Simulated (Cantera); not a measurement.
Standard-state values (1 bar) from the NASA 1993 polynomials, evaluated with Cantera. Values are per mole of reaction as written; species without (g) are pure solids or liquids, kept so even where they would boil at 1 bar.

Pb + Cl2(g) → PbCl2

| T (K) | ΔH° (kJ) | ΔS° (J/K) | ΔG° (kJ) | log10 K |
|---|---|---|---|---|
| 300 | ___ | ___ | ___ | ___ |
| 448 | ___ | ___ | ___ | ___ |
| 473 | -356.4 | -144.1 | -288.3 | 31.84 |
| 498 | -356.0 | -143.2 | -284.7 | 29.86 |
| 523 | -355.5 | -142.3 | -281.1 | 28.08 |
| 548 | -355.1 | -141.4 | -277.6 | 26.46 |
| 573 | -354.6 | -140.6 | -274.1 | 24.98 |

Question: What belongs in the gaps?

Answer: 
- 300, ΔH° (kJ): -359.4
- 300, ΔS° (J/K): -151.8
- 300, ΔG° (kJ): -313.8
- 300, log10 K: 54.64
- 448, ΔH° (kJ): -356.9
- 448, ΔS° (J/K): -145.0
- 448, ΔG° (kJ): -291.9
- 448, log10 K: 34.03
